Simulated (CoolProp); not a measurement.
The fluid at 293.15 K and 0.84 MPa flows at 0.58 m/s in a round tube of 25 mm bore and 0.25 µm roughness, fully developed (64/Re and Nu = 3.66 if laminar; Colebrook and Gnielinski if turbulent). The same conditions are run with several fluids, on thermodynamics alone (safety and materials aside).

Values from CoolProp's reference Helmholtz-energy equation of state of each fluid (CHF3 (R23): Penoncello 2003; nitrogen: Span 2000; CF4 (R14): Platzer 1990; oxygen: Schmidt 1985; normal hydrogen: Leachman 2009). The equations of Platzer and Polt are older, rougher fits.

```csv
fluid,Reynolds number,Darcy friction factor,pressure drop (Pa/m),heat-transfer coefficient (W/(m² K)),mass flow (kg/h)
CHF3 (R23),25500,(withheld),4.27,(withheld),26.6
nitrogen,7930,0.0329,(withheld),25.2,9.91
CF4 (R14),26100,0.0243,5.12,42.2,32.1
oxygen,7870,0.0329,2.46,25.6,(withheld)
normal hydrogen,(withheld),0.0562,0.261,27.0,0.709
```

### Question
Fill in the missing entries.

### Answer

- CHF3 (R23), Darcy friction factor: 0.0244
- CHF3 (R23), heat-transfer coefficient (W/(m² K)): 38.8
- nitrogen, pressure drop (Pa/m): 2.14
- oxygen, mass flow (kg/h): 11.4
- normal hydrogen, Reynolds number: 1140

Transport values come from each fluid's own correlations; those of CF4 (R14) are estimates that may be off by 10 % or more.
